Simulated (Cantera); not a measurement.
Feed: 1 mol Ti(NMe₂)₄, 1.2 mol C₃H₈, 210 mol N₂, at 35.0 Pa.

These are equilibrium values from Cantera (NASA tables, ideal gas, pure condensed phases), not measurements of a reactor. Candidate condensed phases: C, C₆H₆, C₇H₈, C₈H₁₈, Ti, TiC, TiN; 93 gas species. The feed counts by its element totals alone. TiC: taken at fixed stoichiometry. Rates play no part. All values below are at 1973 K.

Base state: N₂ 0.917, H₂ 0.0621, H 0.0180, HCN 0.00316, HNC 0.000171, C₂H₂ (acetylene) 3.98e-5, CN 2.02e-5 (mole fractions); condensed: C(graphite) + TiC(s).

Problem. What changes in the equilibrium state with this change: C₃H₈ from 1.2 to 0.075 mol?

Solution. 
| species | before | after |
|---|---|---|
| N₂ | 0.917 | 0.936 |
| H₂ | 0.0621 | 0.0453 |
| H | 0.0180 | 0.0153 |
| C₂H₂ (acetylene) | 3.98e-5 | 2.90e-5 |
| HNC | 0.000171 | 0.000147 |
| HCN | 0.00316 | 0.00273 |
| CN | 2.02e-5 | 2.04e-5 |
| C(graphite), mol | 9.81 | 6.56 |
| TiC(s), mol | 1.000 | 1.000 |

Problem. What changes in the equilibrium state with this change: pressure from 35.0 Pa to 1000 Pa?

Solution. 
```csv
species,before,after
N₂,0.917,0.923
H₂,0.0621,0.0697
H,0.0180,0.00356
CN,2.02e-5,3.80e-6
C₂H₂ (acetylene),3.98e-5,4.46e-5
HCN,0.00316,0.00336
HNC,0.000171,0.000182
"C(graphite), mol",9.81,9.77
"TiC(s), mol",1.000,1.000
```
